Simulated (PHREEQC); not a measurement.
PHREEQC input (Pitzer model, pitzer.dat):

```
SOLUTION 1
  temp 25
  units mol/kgw
  pH 7 charge
  S(6) 1.522
  Na 3
  K 0.044
  Cl 2.2
  Li 2.2
END
```

Output (species under 1e-08 mol/kgw left out):

```
Initial solution 1.

-----------------------------Solution composition------------------------------

	Elements           Molality       Moles

	Cl                2.200e+00   2.200e+00
	K                 4.400e-02   4.400e-02
	Li                2.200e+00   2.200e+00
	Na                3.000e+00   3.000e+00
	S(6)              1.522e+00   1.522e+00

----------------------------Description of solution----------------------------

                                       pH  =   7.157      Charge balance
                                       pe  =   4.000
    Specific Conductance (µS/cm,  25°C)  = 145489
                        Density (g/cm³)  =   1.19775
                               Volume (L)  =   1.09386
                        Activity of water  =   0.840
                 Ionic strength (mol/kgw)  =   6.766e+00
                       Mass of water (kg)  =   1.000e+00
                 Total alkalinity (eq/kg)  =   1.474e-14
                       Temperature (°C)  =  25.00
                  Electrical balance (eq)  =   5.869e-10
 Percent error, 100*(Cat-|An|)/(Cat+|An|)  =   0.00
                               Iterations  =  14
                         Gamma iterations  =   5
                      Osmotic coefficient  =   1.07936
                         Density of water  =   0.99704
                                  Total H  = 1.110124e+02
                                  Total O  = 6.159422e+01

----------------------------Distribution of species----------------------------

                                                    MacInnes  MacInnes
                                MacInnes       Log       Log       Log    mole V
   Species          Molality    Activity  Molality  Activity     Gamma  cm³/mol

   OH-             5.314e-07   1.220e-07    -6.275    -6.914    -0.639      5.69
   H+              3.533e-08   6.968e-08    -7.452    -7.157     0.295      0.00
   H2O             5.551e+01   8.400e-01     1.744    -0.076     0.000     18.07
Cl            2.200e+00
   Cl-             2.200e+00   1.386e+00     0.342     0.142    -0.201     20.20
K             4.400e-02
   K+              4.400e-02   3.269e-02    -1.357    -1.486    -0.129     12.46
Li            2.200e+00
   Li+             2.200e+00   4.520e+00     0.342     0.655     0.313      0.20
Na            3.000e+00
   Na+             3.000e+00   3.001e+00     0.477     0.477     0.000      1.42
S(6)          1.522e+00
   SO4-2           1.522e+00   1.483e-02     0.182    -1.829    -2.011     27.07
   HSO4-           4.961e-07   9.846e-08    -6.304    -7.007    -0.702     42.12

------------------------------Saturation indices-------------------------------

  Phase               SI** log IAP   log K(298 K,   1 atm)

  Arcanite         -2.92     -4.80   -1.88  K2SO4
  Glaserite        -3.83     -7.64   -3.80  NaK3(SO4)2
  H2O(g)           -1.58     -0.08    1.50  H2O
  Halite           -0.96      0.62    1.58  NaCl
  Mirabilite       -0.39     -1.63   -1.24  Na2SO4:10H2O
  Misenite        -56.82    -67.63  -10.81  K8H6(SO4)7
  Sylvite          -2.24     -1.34    0.90  KCl
  Thenardite       -0.57     -0.87   -0.30  Na2SO4

**For a gas, SI = log10(fugacity). Fugacity = pressure * phi / 1 atm.
  For ideal gases, phi = 1.
```

Precipitation was switched off in this run. Rows of some solids may be left out of the saturation table. The pe isn't typed and stays at its default of 4, so the indices of metals, sulfur and redox gases mean little.
